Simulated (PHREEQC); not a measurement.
**Acid mine or pickling water: speciation**

Model water analysis in mmol/kgw, 60 °C, pH 2.95:

```tsv
constituent	mmol/kgw
Na	106
K	15.1
Ca	2.03
Mg	7.65
Cl	3.85
S(6)	71.4
Si	1.5
Sr	0.139
```

Valence states are taken as typed.

Computed with PHREEQC (Pitzer model, pitzer.dat).

Give the saturation index SI = log(IAP/K) of Arcanite (K2SO4), Epsomite (MgSO4:7H2O), Syngenite (K2Ca(SO4)2:H2O), before anything precipitates. Which could form?

Arcanite -4.26; Epsomite -3.13; Syngenite -4.25. All of them are undersaturated. (pH 2.95.)

At this temperature some constants are extrapolated from 25 °C, and those without enthalpy data are left unchanged.

A positive SI says that a solid can form, not how fast.
